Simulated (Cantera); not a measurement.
Cantera run:

```python
import numpy as np
import cantera as ct

gas_names = """
    N2 LiCL CL CL2
""".split()
cond_names = """
    Li3N(s) Li(cr) Li(L) LiCL(s) LiCL(L)
""".split()


# ... load() reads the species with a 1 bar reference pressure and builds the phases ...
species = {s.name: s for s in load("nasa_gas.yaml", gas_names) + load("nasa_condensed.yaml", cond_names)}
# Each term lists the table entries of one substance; the one whose range holds T is used.
reactions = {
    'N2(g) + 6 LiCl(g) = 2 Li3N + 6 Cl(g)':
        [(-1, ['N2']), (-6, ['LiCL']), (2, ['Li3N(s)']), (6, ['CL'])],
    'Cl2(g) + 2 Li = 2 LiCl':
        [(-1, ['CL2']), (-2, ['Li(cr)', 'Li(L)']), (2, ['LiCL(s)', 'LiCL(L)'])],
    '2 Li3N + 3 Cl2(g) = N2(g) + 6 LiCl':
        [(-2, ['Li3N(s)']), (-3, ['CL2']), (1, ['N2']), (6, ['LiCL(s)', 'LiCL(L)'])],
}


def pick(names, T):
    return next(species[n] for n in names if species[n].thermo.min_temp <= T <= species[n].thermo.max_temp)


results = []
for label, terms in reactions.items():
    print(label)
    print("     T/K   dH/kJ  dS/(J/K)   dG/kJ   log10 K")
    for T in [498, 548, 598, 648, 698]:
        used = [(nu, pick(names, T)) for nu, names in terms]
        dH = sum(nu * s.thermo.h(T) for nu, s in used) / 1e6
        dS = sum(nu * s.thermo.s(T) for nu, s in used) / 1e3
        dG = dH - T * dS / 1e3
        logK = -dG * 1e6 / (ct.gas_constant * T * np.log(10))
        results.append((label, T, dH, dS, dG, logK, [s.name for _, s in used]))
        print(f"{T:8g} {dH:8.1f} {dS:8.1f} {dG:8.1f} {logK:8.2f}")
```

It prints:

```
N2(g) + 6 LiCl(g) = 2 Li3N + 6 Cl(g)
     T/K   dH/kJ  dS/(J/K)   dG/kJ   log10 K
     498   1587.0   -317.4   1745.1  -183.04
     548   1591.5   -308.8   1760.7  -167.83
     598   1596.4   -300.2   1776.0  -155.13
     648   1601.7   -291.8   1790.8  -144.35
     698   1607.3   -283.5   1805.2  -135.09
Cl2(g) + 2 Li = 2 LiCl
     T/K   dH/kJ  dS/(J/K)   dG/kJ   log10 K
     498   -820.3   -170.1   -735.6    77.15
     548   -819.7   -169.0   -727.1    69.30
     598   -819.0   -167.8   -718.7    62.77
     648   -818.2   -166.4   -710.3    57.26
     698   -817.2   -165.0   -702.0    52.53
2 Li3N + 3 Cl2(g) = N2(g) + 6 LiCl
     T/K   dH/kJ  dS/(J/K)   dG/kJ   log10 K
     498  -2109.3   -218.3  -2000.6   209.84
     548  -2107.0   -213.9  -1989.8   189.67
     598  -2104.9   -210.1  -1979.2   172.88
     648  -2102.9   -206.9  -1968.8   158.70
     698  -2101.1   -204.2  -1958.5   146.56
```

Standard-state values (1 bar) from the NASA 1993 polynomials, evaluated with Cantera. Condensed species are held in their standard states even where they would react or evaporate.
